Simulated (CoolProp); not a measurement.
A single-stage vapour-compression cycle with isopentane: evaporating at 262.15 K (dew point), condensing at 283.15 K (bubble point), superheat 0 K, subcooling 2 K, compressor efficiency 0.6, no pressure losses. Each further row changes one setting.

Values from CoolProp's reference Helmholtz-energy equation of state, Lemmon 2006. It is a short technical equation, of lower accuracy than the large ones.

```
case                              cooling COP  pressure ratio  discharge temperature (K)  refrigerating effect (kJ/kg)  volumetric capacity (kJ/m³)
--------------------------------  -----------  --------------  -------------------------  ----------------------------  ---------------------------
as stated                                7.07            2.49                      293.1                           331                          233
evaporating temperature 267.15 K   (withheld)            1.98                 (withheld)                           338                          295
condensing temperature 278.15 K          9.45            2.04                 (withheld)                           341                          240
subcooling 7 K                           7.30            2.49                      293.1                           341                          240
superheat 10 K                     (withheld)            2.49                      303.3                           346                          234
compressor efficiency 0.5                5.89            2.49                      298.8                           331                          233
```

### Question
What belongs in the gaps?

### Answer

- evaporating temperature 267.15 K, cooling COP: 9.62
- evaporating temperature 267.15 K, discharge temperature (K): 290.4
- condensing temperature 278.15 K, discharge temperature (K): 286.3
- superheat 10 K, cooling COP: 7.11
